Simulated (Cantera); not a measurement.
Charge: 1 mol FeS2, 0.34 mol H2S, a varied amount of H2O, 0.091 mol SO2, equilibrated at 1330 Pa.

Cantera equilibrium calculation (NASA polynomials, part measured and part estimated; ideal gas, pure solids and liquids). Candidate condensed phases: Fe, FeO, Fe(OH)2, Fe(OH)3, FeS, FeSO4, FeS2, Fe2O3, Fe2(SO4)3, Fe3O4, H2O, H2SO4, S; 22 gas species. FeS: taken at fixed stoichiometry. Kinetics and transport are ignored.

What condenses at these points (T in K, n(H2O) in mol): (750, 0.8); (1350, 1.8); (850, 1.1); (950, 0.6); (900, 3.2); (1200, 0.6)?


```tsv
T (K)	n(H2O) in mol	condensed phases	Fe condensed (%)
750	0.8	FeS2	100.0
1350	1.8	FeS	100.0
850	1.1	FeS + FeS2	100.0
950	0.6	FeS	100.0
900	3.2	FeS	100.0
1200	0.6	FeS	100.0
```
